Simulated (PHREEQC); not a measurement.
PHREEQC input (ion-association model, wateq4f.dat):

```
SOLUTION_MASTER_SPECIES
  Tma  Tma+  0  Tma  74.145  # tetramethylammonium, taken as a free cation
SOLUTION_SPECIES
  Tma+ = Tma+
    -log_k 0
    -gamma 4.0 0
SOLUTION 1
  temp 25
  units mmol/kgw
  pH 7 charge
  Na 21
  B 1.2
  Cl 0.061
  Tma 0.061
END
```

Output (species under 1e-08 mol/kgw left out):

```
Initial solution 1.

-----------------------------Solution composition------------------------------

	Elements           Molality       Moles

	B                 1.200e-03   1.200e-03
	Cl                6.100e-05   6.100e-05
	Na                2.100e-02   2.100e-02
	Tma               6.100e-05   6.100e-05

----------------------------Description of solution----------------------------

                                       pH  =  12.233      Charge balance
                                       pe  =   4.000
                        Activity of water  =   0.999
                 Ionic strength (mol/kgw)  =   2.106e-02
                       Mass of water (kg)  =   1.000e+00
                 Total alkalinity (eq/kg)  =   2.100e-02
                       Temperature (°C)  =  25.00
                  Electrical balance (eq)  =   1.880e-17
 Percent error, 100*(Cat-|An|)/(Cat+|An|)  =   0.00
                               Iterations  =   9
                                  Total H  = 1.110346e+02
                                  Total O  = 5.552962e+01

----------------------------Distribution of species----------------------------

                                               Log       Log       Log    mole V
   Species          Molality    Activity  Molality  Activity     Gamma  cm³/mol

   OH-             1.980e-02   1.711e-02    -1.703    -1.767    -0.063     (0)
   H2O             5.551e+01   9.993e-01     1.744    -0.000     0.000     18.07
B             1.200e-03
   H2BO3-          1.199e-03   1.030e-03    -2.921    -2.987    -0.066     (0)
   H3BO3           1.041e-06   1.046e-06    -5.983    -5.980     0.002     (0)
Cl            6.100e-05
   Cl-             6.100e-05   5.275e-05    -4.215    -4.278    -0.063     (0)
Na            2.100e-02
   Na+             2.100e-02   1.827e-02    -1.678    -1.738    -0.061     (0)
Tma           6.100e-05
   Tma+            6.100e-05   5.286e-05    -4.215    -4.277    -0.062     (0)

------------------------------Saturation indices-------------------------------

  Phase               SI** log IAP   log K(298 K,   1 atm)

  H2(g)           -32.47    -35.62   -3.15  H2
  H2O(g)           -1.51     -0.00    1.51  H2O
  Halite           -7.60     -6.02    1.58  NaCl
  O2(g)           -18.26    -21.15   -2.89  O2

**For a gas, SI = log10(fugacity). Fugacity = pressure * phi / 1 atm.
  For ideal gases, phi = 1.
```

Precipitation was switched off in this run. (CH3)4N+ isn't in the database: it is added as a free cation with an ion size of 4 Å. Rows of some solids may be left out of the saturation table. The pe isn't typed and stays at its default of 4, so the indices of metals, sulfur and redox gases mean little.
